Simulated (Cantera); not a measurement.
Source: NASA polynomial tables (part measured, part estimated), evaluated in Cantera. Values are per mole of reaction as written; species without (g) are pure solids or liquids, kept so even where they would boil at 1 bar. VN, VO: taken at fixed stoichiometry.

Between 1625 and 2125 K, where is each reaction favourable under standard conditions?
- 3 N2O(g) + V2O5 ⇌ 6 NO(g) + 2 VO
- 3 NO(g) + 2 VN ⇌ V2O3 + 5 N(g)
- 4 N(g) + 2 V2O5 ⇌ 4 VN + 5 O2(g)


- 3 N2O(g) + V2O5 ⇌ 6 NO(g) + 2 VO: ΔG° is 155 kJ at 1625 K and -78 kJ at 2125 K; it changes sign between 1925 and 2025 K. ΔH° is 1004 kJ and ΔS° 509 J/K at 2125 K.
- 3 NO(g) + 2 VN ⇌ V2O3 + 5 N(g): ΔG° is 991 kJ at 1625 K and 877 kJ at 2125 K; it stays positive (K < 1). ΔH° is 1370 kJ and ΔS° 232 J/K at 2125 K.
- 4 N(g) + 2 V2O5 ⇌ 4 VN + 5 O2(g): ΔG° is 36 kJ at 1625 K and 8 kJ at 2125 K; it stays positive (K < 1). ΔH° is 119 kJ and ΔS° 52 J/K at 2125 K.
